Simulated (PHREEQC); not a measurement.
Acid mine or pickling water (model solution)

Synthetic water in mg/kgw, 25 °C, pH 2.1, pe 11.4: Na 53.2; K 1.23; Ca 65.2; Mg 0.407; Cl 34.9; S(6) as SO4 981; Sr 2.27.

Na is adjusted to close the charge balance.
Valence states are taken as typed.

Equilibrium calculation in PHREEQC: ion-association model, wateq4f.dat.

Each row changes one thing in this solution. No solid was allowed to form.

| case | ionic strength (mol/kgw) | SO4-2 (mol/kgw) | HSO4- (mol/kgw) | Ca+2 (mol/kgw) | Sr+2 (mol/kgw) | Mg+2 (mol/kgw) | SI of Celestite (SrSO4) | SI of Gypsum (CaSO4:2H2O) |
|---|---|---|---|---|---|---|---|---|
| as made | 0.0247 | 0.00642 | 0.00320 | 0.00115 | 1.86e-5 | 1.14e-5 | -0.79 | -1.06 |
| K from 1.23 to 0.615 mg/kgw | 0.0247 | 0.00642 | 0.00320 | 0.00115 | 1.86e-5 | 1.14e-5 | -0.79 | -1.06 |
| all concentrations times 3 at the same typed pH | 0.0732 | 0.0194 | ___ | 0.00286 | 4.69e-5 | ___ | -0.16 | -0.43 |
| temperature from 25 to 15 °C at the same typed pH | 0.0256 | 0.00685 | ___ | 0.00116 | 1.89e-5 | ___ | -0.77 | -1.02 |

Fill in the missing entries.


- all concentrations times 3 at the same typed pH, HSO4- (mol/kgw): 0.00774
- all concentrations times 3 at the same typed pH, Mg+2 (mol/kgw): 2.77e-5
- temperature from 25 to 15 °C at the same typed pH, HSO4- (mol/kgw): 0.00277
- temperature from 25 to 15 °C at the same typed pH, Mg+2 (mol/kgw): 1.21e-5

Species that the database lacks are ignored.
